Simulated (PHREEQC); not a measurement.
A solution holds 4.2 mol/kgw MgCl2 and 0.0029 mol/kgw Na2B4O7, at 41 °C. Closed to the air; pH follows from the charge balance.

All values are PHREEQC results (Pitzer model, pitzer.dat), not measurements.

**Question.** Give the saturation index SI = log(IAP/K) of Halite (NaCl), MgCl2_4H2O (MgCl2:4H2O), Bischofite (MgCl2:6H2O), before anything precipitates. Which could form?

**Answer.** Halite -2.04; MgCl2_4H2O -2.99; Bischofite -1.23. All of them are undersaturated. (pH 5.61.)

In brines, pH and single-ion activities rest on the MacInnes convention. At this temperature some constants are extrapolated from 25 °C, and those without enthalpy data are left unchanged.
